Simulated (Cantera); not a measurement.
Reactions in the system Cl-Cs-H-N

Standard-state values (1 bar) from the NASA 1993 polynomials, evaluated with Cantera. Values are per mole of reaction as written; species without (g) are pure solids or liquids, kept so even where they would boil at 1 bar.

4 NH3(g) + 3 CsCl → 3 NH4Cl + N(g) + 3 Cs

| T (K) | ΔH° (kJ) | ΔS° (J/K) | ΔG° (kJ) | log10 K |
|---|---|---|---|---|
| 625 | 1084.1 | -275.5 | 1256.3 | -105.00 |
| 650 | 1085.7 | -273.1 | 1263.2 | -101.51 |
| 675 | 1087.3 | -270.6 | 1270.0 | -98.27 |
| 700 | 1089.0 | -268.1 | 1276.7 | -95.27 |
| 725 | 1090.8 | -265.6 | 1283.4 | -92.46 |
| 750 | 1081.4 | -278.3 | 1290.1 | -89.85 |
| 775 | 1083.3 | -275.8 | 1297.0 | -87.42 |
